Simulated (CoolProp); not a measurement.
A single-stage vapour-compression cycle with the fluid: evaporating at 219.15 K (dew point), condensing at 263.15 K (bubble point), superheat 2 K, subcooling 2 K, compressor efficiency 0.85, no pressure losses. The same conditions are run with several fluids, on thermodynamics alone (safety and materials aside).

The numbers come from the reference Helmholtz-energy equation of state of each fluid (R142b: Lemmon 2006; R404A: Lemmon 2003; chlorine: Thol 2021; R1234ze(E): Thol 2016; propylene: Lemmon 2013; R152A: Outcalt 1996) in CoolProp. Blends and air are pseudo-pure fits.

```
fluid       cooling COP  pressure ratio  discharge temperature (K)  refrigerating effect (kJ/kg)  volumetric capacity (kJ/m³)
----------  -----------  --------------  -------------------------  ----------------------------  ---------------------------
R142b              3.69            9.29                      294.7                           198                          115
R404A              3.45             [?]                      285.1                           153                          554
chlorine            [?]            6.84                      379.1                           259                          [?]
R1234ze(E)         3.60            8.99                      281.0                           163                          168
propylene          3.61            5.70                      297.2                           354                          625
R152A              3.65            8.36                        [?]                           289                          229
```

**Question.** Fill in the missing entries.

**Answer.** 
- R404A, pressure ratio: 6.67
- chlorine, cooling COP: 3.49
- chlorine, volumetric capacity (kJ/m³): 387
- R152A, discharge temperature (K): 308.5
